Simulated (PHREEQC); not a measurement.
1 kg of water holding 0.25 mol/kgw MgCl2, 0.47 mol/kgw KCl, 0.035 mol/kgw H3BO3 and 0.037 mol/kgw MgSO4 is evaporated at 25 °C; the solids stay in contact with the brine. No CO2 enters from the air. Solids allowed: Arcanite, Bischofite, Brucite, Carnallite, Epsomite, Hexahydrite, Kainite, Kieserite, Leonite, Misenite, Schoenite, Sylvite, Boric_acid,s, KB5O8:4H2O, K2B4O7:4H2O, MgCl2_4H2O. Others were left out.

The series has 18 steps of water left (kg), from 1 to 0.01221.

Model: Pitzer model, pitzer.dat, run in PHREEQC.

Q: Which solids form, in which order, and at which step of the series does each first stand?

A: Sylvite from water left = 0.1711 kg (pH 3.71); Boric_acid,s from water left = 0.07809 kg (pH 2.46); Kainite from water left = 0.06319 kg (pH 2.14); Carnallite from water left = 0.04381 kg (pH 2.07).

Complexes and solids missing from the database can't appear.
